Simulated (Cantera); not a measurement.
Standard-state values (1 bar) from the NASA 1993 polynomials, evaluated with Cantera. Values are per mole of reaction as written; species without (g) are pure solids or liquids, kept so even where they would boil at 1 bar. VO: taken at fixed stoichiometry.

4 VO + N2O(g) + 3 H2O(g) ⇌ 2 V2O4 + 2 NH3(g)

```csv
T (K),ΔH° (kJ),ΔS° (J/K),ΔG° (kJ),log10 K,condensed phases
300,[?],[?],[?],[?],"VO(s), V2O4(s)"
1998,-312.9,-155.9,-1.4,0.04,"VO(s), V2O4(l)"
2073,-526.3,-259.3,11.3,-0.28,"VO(l), V2O4(l)"
2148,[?],[?],[?],[?],"VO(l), V2O4(l)"
2223,-510.8,-252.1,49.6,-1.17,"VO(l), V2O4(l)"
2298,[?],[?],[?],[?],"VO(l), V2O4(l)"
2373,-495.5,-245.4,86.9,-1.91,"VO(l), V2O4(l)"
2448,[?],[?],[?],[?],"VO(l), V2O4(l)"
```

**Question.** Complete the blanks.

**Answer.** 
- 300, ΔH° (kJ): -575.3
- 300, ΔS° (J/K): -350.3
- 300, ΔG° (kJ): -470.2
- 300, log10 K: 81.87
- 2148, ΔH° (kJ): -518.5
- 2148, ΔS° (J/K): -255.6
- 2148, ΔG° (kJ): 30.6
- 2148, log10 K: -0.74
- 2298, ΔH° (kJ): -503.1
- 2298, ΔS° (J/K): -248.7
- 2298, ΔG° (kJ): 68.4
- 2298, log10 K: -1.55
- 2448, ΔH° (kJ): -487.8
- 2448, ΔS° (J/K): -242.3
- 2448, ΔG° (kJ): 105.2
- 2448, log10 K: -2.25
